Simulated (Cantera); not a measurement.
A Cantera script and what it prints.

```python
import numpy as np
import cantera as ct

gas_names = """
    C CF CF2 CF3 CF4 CH CHF3 CH2 CH2F2 CH3 CH3F CH4 C2 C2F2 C2F4 C2H C2HF C2H2,acetylene C2H2,vinylidene
    C2H3,vinyl C2H4 C2H5 C2H6 C3 C3H3,propargyl C3H4,allene C3H4,propyne C3H4,cyclo- C3H5,allyl
    C3H6,propylene C3H6,cyclo- C3H7,n-propyl C3H7,i-propyl C3H8 C4 C4H2 C4H4,1,3-cyclo- C4H6,butadiene
    C4H6,2-butyne C4H6,cyclo- C4H8,1-butene C4H8,cis2-buten C4H8,tr2-butene C4H8,isobutene C4H8,cyclo-
    C4H9,n-butyl C4H9,i-butyl C4H9,s-butyl C4H9,t-butyl C4H10,isobutane C4H10,n-butane C5 C5H6,1,3cyclo-
    C5H8,cyclo- C5H10,1-pentene C5H10,cyclo- C5H11,pentyl C5H11,t-pentyl C5H12,n-pentane C5H12,i-pentane
    CH3C(CH3)2CH3 C6H2 C6H5,phenyl C6H6 C6H10,cyclo- C6H12,1-hexene C6H12,cyclo- C6H13,n-hexyl
    C7H7,benzyl C7H8 C7H14,1-heptene C7H15,n-heptyl C7H16,n-heptane C8H8,styrene C8H10,ethylbenz
    C8H16,1-octene C8H17,n-octyl C8H18,isooctane C8H18,n-octane C9H19,n-nonyl C10H8,naphthale
    C10H21,n-decyl C12H9,o-bipheny C12H10,bipheny F F2 H HF H2 H2F2 H3F3 H4F4 H5F5 H6F6 H7F7
""".split()
cond_names = """
    C(gr) C6H6(L) C7H8(L) C8H18(L),n-octa
""".split()


def load(file, names, dense=False):
    # The tables refer to 1 bar. Condensed volumes are neglected.
    table = {s.name: s for s in ct.Species.list_from_file(file)}
    out = []
    for n in names:
        d = dict(table[n].input_data)
        d["thermo"] = dict(d["thermo"], **{"reference-pressure": 1e5})
        if dense:
            d["equation-of-state"] = {"model": "constant-volume", "density": "1e6 g/cm^3"}
        out.append(ct.Species.from_dict(d))
    return out


gas = ct.Solution(thermo="ideal-gas", species=load("nasa_gas.yaml", gas_names))
cond = {s.name: ct.Solution(thermo="fixed-stoichiometry", species=[s], name=s.name)
        for s in load("nasa_condensed.yaml", cond_names, dense=True)}
atoms = {
    'CHF3': {'C': 1, 'H': 1, 'F': 3},
    'F2': {'F': 2},
}
top_T = {'C(gr)': 4500}  # K; cautious upper limits of use, not melting points


def equilibrate(T, P, feed):
    n = {}
    for name, mol in feed.items():
        for a, k in atoms[name].items():
            n[a] = n.get(a, 0.0) + k * mol
    gas.TPX = T, P, n
    mass = sum(n.values()) * gas.mean_molecular_weight
    gas.equilibrate("TP")
    valid = [c for c in cond.values() if c.min_temp <= T <= top_T.get(c.name, c.max_temp)]
    mix = ct.Mixture([(gas, mass / gas.mean_molecular_weight)] + [(c, 0.0) for c in valid])
    mix.T, mix.P = T, P
    mix.equilibrate("TP", solver="vcs", rtol=1e-11, max_steps=5000)
    return mix


results = []
feed = {'CHF3': 1, 'F2': 0.76}  # mol
T = 1950  # K
P = 28000  # Pa
mix = equilibrate(T, P, feed)
results.append((T, P, feed, dict(zip(mix.species_names, mix.species_moles))))
x = sorted(zip(gas.X, gas.species_names), reverse=True)
print(f"T = {T:g} K  P = {P:g} Pa  gas = {mix.phase_moles(0):.4g} mol")
print("   x: " + "  ".join(f"{s} {v:.3e}" for v, s in x if v > 0.0001))
print("   condensed (mol): " + ("  ".join(f"{mix.phase(i).name} {mix.phase_moles(i):.4g}"
      for i in range(1, mix.n_phases) if mix.phase_moles(i) > 1e-12) or "none"))
```

It prints:

```
T = 1950 K  P = 28000 Pa  gas = 1.892 mol
   x: HF 5.286e-01  CF4 4.590e-01  CF2 9.332e-03  CF3 1.573e-03  F 1.482e-03
   condensed (mol): C(gr) 0.1111
```

Equilibrium computed with Cantera from the NASA thermochemical tables; the gas is ideal and each condensed phase is pure. Gases not in the tables: C2F6 and larger saturated fluorocarbons.
